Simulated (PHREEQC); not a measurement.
PHREEQC input (ion-association model, wateq4f.dat):

```
SOLUTION 1
  temp 20
  units mol/kgw
  pH 7 charge
  Cl 0.463
  Fe(3) 0.087
  Zn 0.021
  S(6) 0.05
  Na 0.1
END
```

Output (species under 1e-12 mol/kgw left out):

```
Initial solution 1.

-----------------------------Solution composition------------------------------

	Elements           Molality       Moles

	Cl                4.630e-01   4.630e-01
	Fe(3)             8.700e-02   8.700e-02
	Na                1.000e-01   1.000e-01
	S(6)              5.000e-02   5.000e-02
	Zn                2.100e-02   2.100e-02

----------------------------Description of solution----------------------------

                                       pH  =   0.987      Charge balance
                                       pe  =   4.000
                        Activity of water  =   0.987
                 Ionic strength (mol/kgw)  =   5.269e-01
                       Mass of water (kg)  =   1.000e+00
                 Total alkalinity (eq/kg)  =  -3.340e-01
                       Temperature (°C)  =  20.00
                  Electrical balance (eq)  =   4.344e-15
 Percent error, 100*(Cat-|An|)/(Cat+|An|)  =   0.00
                               Iterations  =  25
                                  Total H  = 1.111729e+02
                                  Total O  = 5.570647e+01

----------------------------Distribution of species----------------------------

                                               Log       Log       Log    mole V
   Species          Molality    Activity  Molality  Activity     Gamma  cm³/mol

   H+              1.347e-01   1.029e-01    -0.871    -0.987    -0.117      0.00
   H2O             5.551e+01   9.871e-01     1.744    -0.006     0.000     18.05
Cl            4.630e-01
   Cl-             3.978e-01   2.554e-01    -0.400    -0.593    -0.192     (0)
   FeCl+2          3.327e-02   7.101e-03    -1.478    -2.149    -0.671     (0)
   FeCl2+          1.292e-02   9.518e-03    -1.889    -2.021    -0.133     (0)
   ZnCl+           3.350e-03   2.172e-03    -2.475    -2.663    -0.188     (0)
   ZnCl2           5.041e-04   5.691e-04    -3.297    -3.245     0.053     (0)
   ZnCl3-          2.439e-04   1.582e-04    -3.613    -3.801    -0.188     (0)
   FeCl3           2.153e-04   2.431e-04    -3.667    -3.614     0.053     (0)
   ZnCl4-2         9.112e-05   1.945e-05    -4.040    -4.711    -0.671     (0)
   ZnOHCl          2.840e-10   3.207e-10    -9.547    -9.494     0.053     (0)
Fe(3)         8.700e-02
   FeCl+2          3.327e-02   7.101e-03    -1.478    -2.149    -0.671     (0)
   FeSO4+          1.694e-02   1.151e-02    -1.771    -1.939    -0.168     (0)
   FeCl2+          1.292e-02   9.518e-03    -1.889    -2.021    -0.133     (0)
   Fe+3            1.219e-02   1.082e-03    -1.914    -2.966    -1.052     (0)
   FeHSO4+2        1.084e-02   3.191e-03    -1.965    -2.496    -0.531     (0)
   Fe(SO4)2-       3.641e-04   2.682e-04    -3.439    -3.572    -0.133     (0)
   FeOH+2          2.326e-04   4.965e-05    -3.633    -4.304    -0.671     (0)
   FeCl3           2.153e-04   2.431e-04    -3.667    -3.614     0.053     (0)
   Fe2(OH)2+4      1.090e-05   8.187e-08    -4.963    -7.087    -2.124     (0)
   Fe(OH)2+        1.882e-07   1.300e-07    -6.725    -6.886    -0.161     (0)
   Fe3(OH)4+5      7.414e-09   3.555e-12    -8.130   -11.449    -3.319     (0)
Na            1.000e-01
   Na+             9.946e-02   7.064e-02    -1.002    -1.151    -0.149     (0)
   NaSO4-          5.391e-04   3.724e-04    -3.268    -3.429    -0.161     (0)
S(6)          5.000e-02
   FeSO4+          1.694e-02   1.151e-02    -1.771    -1.939    -0.168     (0)
   HSO4-           1.469e-02   9.769e-03    -1.833    -2.010    -0.177     (0)
   FeHSO4+2        1.084e-02   3.191e-03    -1.965    -2.496    -0.531     (0)
   SO4-2           5.342e-03   1.086e-03    -2.272    -2.964    -0.692     (0)
   ZnSO4           8.575e-04   9.681e-04    -3.067    -3.014     0.053     (0)
   NaSO4-          5.391e-04   3.724e-04    -3.268    -3.429    -0.161     (0)
   Fe(SO4)2-       3.641e-04   2.682e-04    -3.439    -3.572    -0.133     (0)
   Zn(SO4)2-2      3.019e-05   8.889e-06    -4.520    -5.051    -0.531     (0)
Zn            2.100e-02
   Zn+2            1.592e-02   3.954e-03    -1.798    -2.403    -0.605     (0)
   ZnCl+           3.350e-03   2.172e-03    -2.475    -2.663    -0.188     (0)
   ZnSO4           8.575e-04   9.681e-04    -3.067    -3.014     0.053     (0)
   ZnCl2           5.041e-04   5.691e-04    -3.297    -3.245     0.053     (0)
   ZnCl3-          2.439e-04   1.582e-04    -3.613    -3.801    -0.188     (0)
   ZnCl4-2         9.112e-05   1.945e-05    -4.040    -4.711    -0.671     (0)
   Zn(SO4)2-2      3.019e-05   8.889e-06    -4.520    -5.051    -0.531     (0)
   ZnOHCl          2.840e-10   3.207e-10    -9.547    -9.494     0.053     (0)
   ZnOH+           3.838e-11   2.827e-11   -10.416   -10.549    -0.133     (0)

------------------------------Saturation indices-------------------------------

  Phase               SI** log IAP   log K(293 K,   1 atm)

  Bianchite        -3.64     -5.40   -1.76  ZnSO4:6H2O
  Fe(OH)2.7Cl.3     2.55     -0.49   -3.04  Fe(OH)2.7Cl0.3
  Fe(OH)3(a)       -4.91     -0.02    4.89  Fe(OH)3
  Goethite          0.80     -0.01   -0.82  FeOOH
  Goslarite        -3.41     -5.41   -2.00  ZnSO4:7H2O
  H2(g)            -9.97    -13.10   -3.13  H2
  H2O(g)           -1.65     -0.01    1.64  H2O
  Halite           -3.31     -1.74    1.57  NaCl
  Hematite          3.60     -0.02   -3.62  Fe2O3
  Jarosite-Na      -5.26    -10.09   -4.83  NaFe3(SO4)2(OH)6
  JarositeH        -5.23     -9.93   -4.70  (H3O)Fe3(SO4)2(OH)6
  Maghemite        -6.41     -0.02    6.39  Fe2O3
  Mirabilite       -3.97     -5.32   -1.35  Na2SO4:10H2O
  O2(g)           -64.97    -67.83   -2.85  O2
  Thenardite       -5.09     -5.27   -0.17  Na2SO4
  Zincite(c)      -11.85     -0.43   11.41  ZnO
  Zincosite        -8.62     -5.37    3.25  ZnSO4
  Zn(OH)2-a       -12.89     -0.44   12.45  Zn(OH)2
  Zn(OH)2-b       -12.19     -0.44   11.75  Zn(OH)2
  Zn(OH)2-c       -12.64     -0.44   12.20  Zn(OH)2
  Zn(OH)2-e       -11.94     -0.44   11.50  Zn(OH)2
  Zn(OH)2-g       -12.15     -0.44   11.71  Zn(OH)2
  Zn2(OH)2SO4     -13.31     -5.81    7.50  Zn2(OH)2SO4
  Zn2(OH)3Cl      -17.65     -2.45   15.20  Zn2(OH)3Cl
  Zn3O(SO4)2      -30.96    -11.17   19.80  ZnO:2ZnSO4
  Zn4(OH)6SO4     -35.09     -6.69   28.40  Zn4(OH)6SO4
  Zn5(OH)8Cl2     -43.85     -5.35   38.50  Zn5(OH)8Cl2
  ZnCl2           -10.84     -3.59    7.25  ZnCl2
  ZnMetal         -36.62    -10.40   26.22  Zn
  ZnO(a)          -11.74     -0.43   11.31  ZnO
  ZnSO4:H2O        -4.94     -5.37   -0.44  ZnSO4:H2O

**For a gas, SI = log10(fugacity). Fugacity = pressure * phi / 1 atm.
  For ideal gases, phi = 1.
```

Precipitation was switched off in this run. The solution is supersaturated, for example in Hematite (slow to form), Goethite (slow to form), so a real one may precipitate; this is no full list. Rows of some solids may be left out of the saturation table. The pe isn't typed and stays at its default of 4, so the indices of metals, sulfur and redox gases mean little.
